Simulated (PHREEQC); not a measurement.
Make-up at 19 °C: 0.0087 mol H3PO4, 0.079 mol H2SO4 and 2.6e-05 mol H3AsO4 per kg of water. Closed to the air; pH follows from the charge balance.

Model: ion-association model, wateq4f.dat, run in PHREEQC.

Each row changes one thing in this solution. No solid was allowed to form.

```tsv
case	pH	ionic strength (mol/kgw)	HSO4- (mol/kgw)	SO4-2 (mol/kgw)	H2PO4- (mol/kgw)	H3AsO4 (mol/kgw)
as made	1.09	0.117	0.0603	0.0187	0.000924	2.39e-5
0.016 mol/kgw Na2CO3 added	1.23	0.127	0.0544	0.0234	0.00122	2.32e-5
H3AsO4 from 2.6e-05 to 1.3e-05 mol/kgw	1.09	0.117	0.0603	0.0187	0.000924	1.20e-5
H3AsO4 from 2.6e-05 to 0.00013 mol/kgw	1.09	0.117	0.0603	0.0187	0.000924	0.000120
0.033 mol/kgw KOH added	1.23	0.127	0.0540	0.0235	0.00123	2.32e-5
temperature from 19 to 65 °C	1.15	0.0961	0.0708	0.00820	0.000658	2.44e-5
0.038 mol/kgw NaHCO3 added	1.25	0.129	0.0530	___	0.00129	2.31e-5
H2SO4 from 0.079 to 0.158 mol/kgw	0.83	0.211	0.132	0.0262	___	2.47e-5
temperature from 19 to 25 °C	1.10	0.114	0.0618	0.0172	0.000878	2.40e-5
```

### Question
Some entries are withheld; supply them.

### Answer

- 0.038 mol/kgw NaHCO3 added, SO4-2 (mol/kgw): 0.0245
- H2SO4 from 0.079 to 0.158 mol/kgw, H2PO4- (mol/kgw): 0.000568

H3PO4, which wateq4f.dat lacks, is added to it with the constant of phreeqc.dat. Away from 25 °C the constants follow the database's enthalpies or fits; those with neither stay at their 25 °C values.
